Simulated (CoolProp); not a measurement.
The fluid at 298.15 K and 0.654 MPa (stagnation) flows isentropically through a choked orifice. The same conditions are run with several fluids, on thermodynamics alone (safety and materials aside).

Computed with CoolProp (reference Helmholtz-energy equation of state of each fluid (R1132(E): Akasaka 2024; R507A: Lemmon 2003; CH3F (R41): Lemmon 2006; R407C: Lemmon 2003; R1123: Akasaka 2020)). Blends and air are pseudo-pure fits.

**Question.** Rank R1132(E), R507A, CH3F (R41), R407C, R1123 by throat to inlet pressure ratio, highest first.

**Answer.** R507A (0.592), R407C (0.585), R1123 (0.581), R1132(E) (0.576), CH3F (R41) (0.547)

```json
[
 {"fluid": "R1132(E)", "mass flux (kg/(m² s))": "2200", "throat temperature (K)": "274.0"},
 {"fluid": "R507A", "mass flux (kg/(m² s))": "2710", "throat temperature (K)": "280.6"},
 {"fluid": "CH3F (R41)", "mass flux (kg/(m² s))": "1660", "throat temperature (K)": "259.4"},
 {"fluid": "R407C", "mass flux (kg/(m² s))": "2560", "throat temperature (K)": "277.1"},
 {"fluid": "R1123", "mass flux (kg/(m² s))": "2460", "throat temperature (K)": "277.2"}
]
```
